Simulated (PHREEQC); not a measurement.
Consider water at 25 °C with 0.012 mol Na2S and 0.0089 mol NaHCO3 per kg of water. Closed to the air; pH follows from the charge balance.

Equilibrium calculation in PHREEQC: ion-association model, wateq4f.dat.

Task: Give the saturation index SI = log(IAP/K) of Nahcolite (NaHCO3), Natron (Na2CO3:10H2O), before anything precipitates. Which could form?

Result: Nahcolite -4.57; Natron -4.34. All of them are undersaturated. (pH 11.38.)
